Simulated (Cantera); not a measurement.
# Reactions in the system H-O-Zr

Standard-state values (1 bar) from the NASA 1993 polynomials, evaluated with Cantera. Values are per mole of reaction as written; species without (g) are pure solids or liquids, kept so even where they would boil at 1 bar.

Zr + H2O2(g) → 2 H(g) + ZrO2(g)

```tsv
T (K)	ΔH° (kJ)	ΔS° (J/K)	ΔG° (kJ)	log10 K	condensed phases
300	286.2	229.9	217.2	-37.81	Zr(α)
1275	292.0	244.5	-19.7	0.81	Zr(β)
1350	292.2	244.7	-38.1	1.47	Zr(β)
1425	292.3	244.8	-56.4	2.07	Zr(β)
1500	292.3	244.8	-74.8	2.60	Zr(β)
1575	292.3	244.7	-93.2	3.09	Zr(β)
1650	292.1	244.6	-111.5	3.53	Zr(β)
```
